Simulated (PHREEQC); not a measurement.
PHREEQC input (ion-association model, phreeqc.dat):

```
SOLUTION 1
  temp 31
  units mol/kgw
  pH 7 charge
  Cl 0.032
  N(-3) 0.019
  Na 0.18
  Li 0.013
END
```

Output:

```
Initial solution 1.

-----------------------------Solution composition------------------------------

	Elements           Molality       Moles

	Cl                3.200e-02   3.200e-02
	Li                1.300e-02   1.300e-02
	N(-3)             1.900e-02   1.900e-02
	Na                1.800e-01   1.800e-01

----------------------------Description of solution----------------------------

                                       pH  =  12.861      Charge balance
                                       pe  =   4.000
    Specific Conductance (µS/cm,  31°C)  = 39417
                        Density (g/cm³)  =   1.00333
                               Volume (L)  =   1.00508
                        Activity of water  =   0.993
                 Ionic strength (mol/kgw)  =   1.930e-01
                       Mass of water (kg)  =   1.000e+00
                 Total alkalinity (eq/kg)  =   1.800e-01
                       Temperature (°C)  =  31.00
                  Electrical balance (eq)  =  -1.943e-16
 Percent error, 100*(Cat-|An|)/(Cat+|An|)  =  -0.00
                               Iterations  =  10
                                  Total H  = 1.112304e+02
                                  Total O  = 5.566722e+01

----------------------------Distribution of species----------------------------

                                               Log       Log       Log    mole V
   Species          Molality    Activity  Molality  Activity     Gamma  cm³/mol

   OH-             1.610e-01   1.139e-01    -0.793    -0.943    -0.150     -3.31
   H+              1.725e-13   1.376e-13   -12.763   -12.861    -0.098      0.00
   H2O             5.551e+01   9.931e-01     1.744    -0.003     0.000     18.10
Cl            3.200e-02
   Cl-             3.200e-02   2.291e-02    -1.495    -1.640    -0.145     18.60
H(0)          2.418e-37
   H2              1.209e-37   1.264e-37   -36.918   -36.898     0.019     28.60
Li            1.300e-02
   Li+             1.300e-02   9.834e-03    -1.886    -2.007    -0.121     -1.17
N(-3)         1.900e-02
   NH3             1.900e-02   1.986e-02    -1.721    -1.702     0.019     24.62
   NH4+            4.642e-06   3.165e-06    -5.333    -5.500    -0.166     18.40
Na            1.800e-01
   Na+             1.800e-01   1.345e-01    -0.745    -0.871    -0.127     -0.67
   NaOH            1.465e-12   1.532e-12   -11.834   -11.815     0.019     (0)
O(0)          3.896e-17
   O2              1.948e-17   2.036e-17   -16.710   -16.691     0.019     30.84

------------------------------Saturation indices-------------------------------

  Phase               SI** log IAP   log K(304 K,   1 atm)

  H2(g)           -33.78    -36.90   -3.11  H2
  H2O(g)           -1.36     -0.00    1.35  H2O
  Halite           -4.09     -2.51    1.57  NaCl
  NH3(g)           -3.38     -1.70    1.67  NH3
  O2(g)           -13.76    -16.69   -2.93  O2

**For a gas, SI = log10(fugacity). Fugacity = pressure * phi / 1 atm.
  For ideal gases, phi = 1.
```

Precipitation was switched off in this run. Complexes and solids missing from the database can't appear. Rows of some solids may be left out of the saturation table. The pe isn't typed and stays at its default of 4, so the indices of metals, sulfur and redox gases mean little.
